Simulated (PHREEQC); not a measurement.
Part of a PHREEQC output (ion-association model, wateq4f.dat) (species under 1e-09 mol/kgw left out):

```
Initial solution 1.

-----------------------------Solution composition------------------------------

	Elements           Molality       Moles

	Cl                1.890e-02   1.890e-02
	F                 2.600e-04   2.600e-04
	Fe(3)             6.300e-03   6.300e-03
	Na                3.300e-03   3.300e-03
	S(6)              1.200e-04   1.200e-04
	Se(6)             1.400e-03   1.400e-03

----------------------------Description of solution----------------------------

                                       pH  =   2.504      Charge balance
                                       pe  =   4.000
                        Activity of water  =   0.999
                 Ionic strength (mol/kgw)  =   3.482e-02
                       Mass of water (kg)  =   1.000e+00
                 Total alkalinity (eq/kg)  =  -1.260e-02
                       Temperature (°C)  =  25.00
                  Electrical balance (eq)  =  -1.504e-13
 Percent error, 100*(Cat-|An|)/(Cat+|An|)  =  -0.00
                               Iterations  =  13
                                  Total H  = 1.110199e+02
                                  Total O  = 5.551602e+01

----------------------------Distribution of species----------------------------

                                               Log       Log       Log    mole V
   Species          Molality    Activity  Molality  Activity     Gamma  cm³/mol

   H+              3.608e-03   3.133e-03    -2.443    -2.504    -0.061      0.00
   H2O             5.551e+01   9.994e-01     1.744    -0.000     0.000     18.07
Cl            1.890e-02
   Cl-             1.837e-02   1.536e-02    -1.736    -1.814    -0.078     (0)
   FeCl+2          4.878e-04   2.494e-04    -3.312    -3.603    -0.291     (0)
   FeCl2+          2.033e-05   1.711e-05    -4.692    -4.767    -0.075     (0)
   FeCl3           2.606e-08   2.627e-08    -7.584    -7.581     0.003     (0)
F             2.600e-04
   FeF+2           2.572e-04   1.315e-04    -3.590    -3.881    -0.291     (0)
   FeF2+           9.550e-07   8.075e-07    -6.020    -6.093    -0.073     (0)
   HF              7.191e-07   7.249e-07    -6.143    -6.140     0.003     (0)
   F-              1.848e-07   1.543e-07    -6.733    -6.812    -0.078     (0)
Fe(3)         6.300e-03
   FeOH+2          2.167e-03   1.108e-03    -2.664    -2.956    -0.291     (0)
   Fe+3            1.917e-03   5.377e-04    -2.717    -3.269    -0.552     (0)
   Fe2(OH)2+4      5.210e-04   3.302e-05    -3.283    -4.481    -1.198     (0)
   FeCl+2          4.878e-04   2.494e-04    -3.312    -3.603    -0.291     (0)
   FeF+2           2.572e-04   1.315e-04    -3.590    -3.881    -0.291     (0)
   Fe(OH)2+        1.379e-04   1.170e-04    -3.860    -3.932    -0.072     (0)
   FeSO4+          8.887e-05   7.514e-05    -4.051    -4.124    -0.073     (0)
   Fe3(OH)4+5      6.011e-05   8.072e-07    -4.221    -6.093    -1.872     (0)
   FeCl2+          2.033e-05   1.711e-05    -4.692    -4.767    -0.075     (0)
   FeHSO4+2        1.256e-06   6.304e-07    -5.901    -6.200    -0.300     (0)
   FeF2+           9.550e-07   8.075e-07    -6.020    -6.093    -0.073     (0)
   FeCl3           2.606e-08   2.627e-08    -7.584    -7.581     0.003     (0)
   Fe(SO4)2-       2.489e-08   2.095e-08    -7.604    -7.679    -0.075     (0)
   Fe(OH)3         4.770e-09   4.809e-09    -8.321    -8.318     0.003     (0)
Na            3.300e-03
   Na+             3.300e-03   2.784e-03    -2.482    -2.555    -0.074     (0)
   NaSO4-          2.097e-07   1.778e-07    -6.679    -6.750    -0.072     (0)
S(6)          1.200e-04
   FeSO4+          8.887e-05   7.514e-05    -4.051    -4.124    -0.073     (0)
   SO4-2           2.501e-05   1.274e-05    -4.602    -4.895    -0.293     (0)
   HSO4-           4.609e-06   3.882e-06    -5.336    -5.411    -0.075     (0)
   FeHSO4+2        1.256e-06   6.304e-07    -5.901    -6.200    -0.300     (0)
   NaSO4-          2.097e-07   1.778e-07    -6.679    -6.750    -0.072     (0)
   Fe(SO4)2-       2.489e-08   2.095e-08    -7.604    -7.679    -0.075     (0)
Se(6)         1.400e-03
   SeO4-2          1.290e-03   6.472e-04    -2.889    -3.189    -0.300     (0)
   HSeO4-          1.101e-04   9.268e-05    -3.958    -4.033    -0.075     (0)

------------------------------Saturation indices-------------------------------

  Phase               SI** log IAP   log K(298 K,   1 atm)

  Fe(OH)2.7Cl.3     5.99      2.95   -3.04  Fe(OH)2.7Cl0.3
  Fe(OH)3(a)       -0.65      4.24    4.89  Fe(OH)3
  Goethite          5.24      4.24   -1.00  FeOOH
  H2(g)           -13.01    -16.16   -3.15  H2
  H2O(g)           -1.51     -0.00    1.51  H2O
  Halite           -5.95     -4.37    1.58  NaCl
  Hematite         12.49      8.48   -4.01  Fe2O3
  Jarosite-Na      -1.85     -7.13   -5.28  NaFe3(SO4)2(OH)6
  JarositeH        -1.69     -7.08   -5.39  (H3O)Fe3(SO4)2(OH)6
  Maghemite         2.10      8.48    6.39  Fe2O3
  Mirabilite       -8.89    -10.01   -1.11  Na2SO4:10H2O
  O2(g)           -57.17    -60.06   -2.89  O2
  Thenardite       -9.83    -10.01   -0.18  Na2SO4

**For a gas, SI = log10(fugacity). Fugacity = pressure * phi / 1 atm.
  For ideal gases, phi = 1.
```

### Question
What share of the S does its main species hold, and what mean charge does dissolved S carry?

### Answer
FeSO4+ holds 74 % of the S; over all its species the charge per S is 0.30.

This is a speciation only: nothing precipitates in the calculation. The solution is supersaturated, for example in Hematite (slow to form), Goethite (slow to form), so a real one may precipitate; this is no full list. Complexes and solids missing from the database can't appear. Fluoro complexes past AlF4- and FeF3 are missing from the database. Rows of some solids may be left out of the saturation table. The pe isn't typed and stays at its default of 4, so the indices of metals, sulfur and redox gases mean little.
